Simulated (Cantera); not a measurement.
Cantera with NASA thermochemical tables; ideal gases at 1 bar, condensed phases pure. Values are per mole of reaction as written; species without (g) are pure solids or liquids, kept so even where they would boil at 1 bar.

O2(g) + H2(g) + 2 Cs(g) → 2 CsOH, with ΔH° = -986.4 kJ and ΔS° = -489.3 J/K at 300 K.

Task: How far is the shortcut ΔG° ≈ ΔH°(300 K) − T·ΔS°(300 K) from the full temperature-dependent value at 748, 848, 948, 1048, 1148, 1248 K?

Result: 
```csv
T (K),shortcut (kJ),full (kJ),difference (kJ),difference in log10 K,condensed phases
748,-620.4,-643.1,22.7,-1.59,CsOH(l)
848,-571.4,-604.1,32.7,-2.01,CsOH(l)
948,-522.5,-565.8,43.3,-2.39,CsOH(l)
1048,-473.6,-528.1,54.5,-2.72,CsOH(l)
1148,-424.6,-491.0,66.3,-3.02,CsOH(l)
1248,-375.7,-454.3,78.6,-3.29,CsOH(l)
```
The shortcut ignores heat capacities and the phase changes listed.
